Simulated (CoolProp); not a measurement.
A single-stage vapour-compression cycle with the fluid: evaporating at 329.15 K (dew point), condensing at 390.15 K (bubble point), superheat 2 K, subcooling 5 K, compressor efficiency 0.85, no pressure losses. The same conditions are run with several fluids, on thermodynamics alone (safety and materials aside).

Model: reference Helmholtz-energy equation of state of each fluid (R21: Platzer 1990; R1233zd(E): Akasaka 2022; acetone: Lemmon 2006; methanol: de Reuck 1993; benzene: Thol 2012; n-butane: Bücker 2006), in CoolProp. The equations of Platzer and Polt are older, rougher fits.

Task: Rank R21, R1233zd(E), acetone, methanol, benzene, n-butane by cooling COP, highest first.

Result: methanol (3.97), benzene (3.89), acetone (3.87), R21 (3.60), R1233zd(E) (3.20), n-butane (2.89)

| fluid | pressure ratio | discharge temperature (K) | refrigerating effect (kJ/kg) | volumetric capacity (kJ/m³) |
|---|---|---|---|---|
| R21 | 3.97 | 413.8 | 148 | 2870 |
| R1233zd(E) | 4.25 | 390.1 | 100 | 1850 |
| acetone | 5.58 | 407.1 | 374 | 840 |
| methanol | 8.19 | 474.0 | 956 | 833 |
| benzene | 6.16 | 396.6 | 306 | 400 |
| n-butane | 3.63 | 390.2 | 168 | 2370 |

The compression ends wet for: R1233zd(E); n-butane.
